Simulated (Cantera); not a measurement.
A Cantera script and its output.

```python
import numpy as np
import cantera as ct

gas = ct.Solution("gri30.yaml")
gas.TPX = 700, 200000, {'C2H6': 1, 'O2': 2.33, 'N2': 10.3}
flame = ct.FreeFlame(gas, width=0.025)
flame.set_refine_criteria(ratio=3, slope=0.08, curve=0.16)
flame.transport_model = "mixture-averaged"
flame.solve(loglevel=0, auto=True)
flame.transport_model = "multicomponent"
flame.soret_enabled = False
flame.solve(loglevel=0, refine_grid=True)
z, T = flame.grid, flame.T
thick = (T[-1] - T[0]) / np.gradient(T, z).max()
show = ['C2H6', 'O2', 'C2H2', 'HO2', 'O', 'H2O']
print(f"laminar burning velocity  {flame.velocity[0] * 100:.3f} cm/s")
print(f"burnt temperature         {T[-1]:.1f} K")
print(f"thermal thickness         {thick * 1e3:.4f} mm")
print(f"grid points               {len(z)}")
z0 = z[flame.heat_release_rate.argmax()]
print(f"{'z/mm':>9s}{'T/K':>9s}{'u/(m/s)':>9s}" + "".join(f"{s:>11s}" for s in show))
rows = []
for k in (-3, -2, -1.5, -1, -0.5, -0.25, 0, 0.25, 0.5, 1, 2, 4, 8):
    zz = z0 + k * thick
    rows.append([k * thick, np.interp(zz, z, T), np.interp(zz, z, flame.velocity),
                 *(np.interp(zz, z, flame.X[gas.species_index(s)]) for s in show)])
    print(f"{rows[-1][0] * 1e3:9.3f}{rows[-1][1]:9.1f}{rows[-1][2]:9.3f}" + "".join(f"{x:11.3e}" for x in rows[-1][3:]))
```

Result:

```
laminar burning velocity  73.999 cm/s
burnt temperature         2115.8 K
thermal thickness         0.2710 mm
grid points               156
     z/mm      T/K  u/(m/s)       C2H6         O2       C2H2        HO2          O        H2O
   -0.813    700.5    0.744  7.307e-02  1.701e-01  4.016e-07  3.219e-07 -5.877e-17  1.524e-04
   -0.542    705.0    0.753  7.259e-02  1.686e-01  4.879e-06  3.049e-06 -5.263e-15  1.070e-03
   -0.407    719.9    0.774  7.183e-02  1.660e-01  2.476e-05  1.296e-05  2.738e-13  3.558e-03
   -0.271    799.0    0.872  6.835e-02  1.563e-01  1.798e-04  7.828e-05  2.040e-10  1.414e-02
   -0.136   1146.8    1.298  4.492e-02  1.159e-01  1.330e-03  4.124e-04  9.117e-07  5.326e-02
   -0.068   1478.4    1.721  1.696e-02  7.517e-02  3.138e-03  2.587e-04  2.125e-05  8.790e-02
    0.000   1792.6    2.131  1.184e-03  3.456e-02  5.436e-03  6.448e-05  1.164e-04  1.190e-01
    0.068   1966.3    2.351  2.001e-05  1.232e-02  4.073e-03  1.069e-05  1.372e-04  1.344e-01
    0.136   2036.7    2.435  1.613e-06  4.168e-03  2.257e-03  2.507e-06  8.963e-05  1.384e-01
    0.271   2079.3    2.483  1.010e-07  5.664e-04  9.061e-04  2.755e-07  3.690e-05  1.373e-01
    0.542   2097.6    2.502  6.322e-09  3.555e-05  2.963e-04  2.307e-08  1.646e-05  1.349e-01
    1.084   2105.9    2.511  4.281e-10  8.210e-06  7.943e-05  7.219e-09  8.435e-06  1.340e-01
    2.168   2110.5    2.516  2.060e-11  4.064e-06  1.671e-05  3.256e-09  4.402e-06  1.340e-01
```

Detailed kinetics in Cantera: GRI-Mech 3.0 (53 species, 325 reactions). Burning velocities carry a grid error of a few per cent, more on coarse grids.
